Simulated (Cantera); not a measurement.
Source: NASA polynomial tables (part measured, part estimated), evaluated in Cantera. Values are per mole of reaction as written; species without (g) are pure solids or liquids, kept so even where they would boil at 1 bar.

2 Ti4O7 ⇌ 4 Ti2O3 + O2(g)

```
T (K)  ΔH° (kJ)  ΔS° (J/K)  ΔG° (kJ)  log10 K
-----  --------  ---------  --------  -------
925           …          …         …        …
975           …          …         …        …
1025      752.7      162.2     586.5   -29.89
1075      754.2      163.6     578.4   -28.10
1125          …          …         …        …
```

Problem. Some entries are withheld; supply them.

Solution. 
- 925, ΔH° (kJ): 749.7
- 925, ΔS° (J/K): 159.0
- 925, ΔG° (kJ): 602.6
- 925, log10 K: -34.03
- 975, ΔH° (kJ): 751.2
- 975, ΔS° (J/K): 160.6
- 975, ΔG° (kJ): 594.6
- 975, log10 K: -31.85
- 1125, ΔH° (kJ): 755.7
- 1125, ΔS° (J/K): 164.9
- 1125, ΔG° (kJ): 570.2
- 1125, log10 K: -26.47
